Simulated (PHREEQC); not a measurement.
Part of a PHREEQC output (ion-association model, wateq4f.dat) (species under 1e-09 mol/kgw left out):

```
Initial solution 1.

-----------------------------Solution composition------------------------------

	Elements           Molality       Moles

	Mg                3.700e-03   3.700e-03
	S(6)              3.700e-03   3.700e-03

----------------------------Description of solution----------------------------

                                       pH  =   6.920      Charge balance
                                       pe  =   4.000
                        Activity of water  =   1.000
                 Ionic strength (mol/kgw)  =   1.149e-02
                       Mass of water (kg)  =   1.000e+00
                 Total alkalinity (eq/kg)  =   1.059e-17
                       Temperature (°C)  =  25.00
                  Electrical balance (eq)  =  -1.643e-13
 Percent error, 100*(Cat-|An|)/(Cat+|An|)  =  -0.00
                               Iterations  =   4
                                  Total H  = 1.110124e+02
                                  Total O  = 5.552102e+01

----------------------------Distribution of species----------------------------

                                               Log       Log       Log    mole V
   Species          Molality    Activity  Molality  Activity     Gamma  cm³/mol

   H+              1.322e-07   1.202e-07    -6.879    -6.920    -0.042      0.00
   OH-             9.318e-08   8.330e-08    -7.031    -7.079    -0.049     (0)
   H2O             5.551e+01   9.999e-01     1.744    -0.000     0.000     18.07
Mg            3.700e-03
   Mg+2            2.872e-03   1.894e-03    -2.542    -2.723    -0.181     (0)
   MgSO4           8.279e-04   8.301e-04    -3.082    -3.081     0.001     (0)
   MgOH+           6.338e-08   5.721e-08    -7.198    -7.243    -0.044     (0)
S(6)          3.700e-03
   SO4-2           2.872e-03   1.870e-03    -2.542    -2.728    -0.186     (0)
   MgSO4           8.279e-04   8.301e-04    -3.082    -3.081     0.001     (0)
   HSO4-           2.435e-08   2.184e-08    -7.613    -7.661    -0.047     (0)

------------------------------Saturation indices-------------------------------

  Phase               SI** log IAP   log K(298 K,   1 atm)

  Brucite          -5.72     11.12   16.84  Mg(OH)2
  Epsomite         -3.31     -5.45   -2.14  MgSO4:7H2O
  H2(g)           -21.84    -24.99   -3.15  H2
  H2O(g)           -1.51     -0.00    1.51  H2O
  O2(g)           -39.51    -42.40   -2.89  O2

**For a gas, SI = log10(fugacity). Fugacity = pressure * phi / 1 atm.
  For ideal gases, phi = 1.
```

**Question.** What share of the S does its main species hold, and what mean charge does dissolved S carry?

**Answer.** SO4-2 holds 78 % of the S; over all its species the charge per S is -1.55.

No solid was allowed to form. Rows of some solids may be left out of the saturation table. The pe isn't typed and stays at its default of 4, so the indices of metals, sulfur and redox gases mean little.
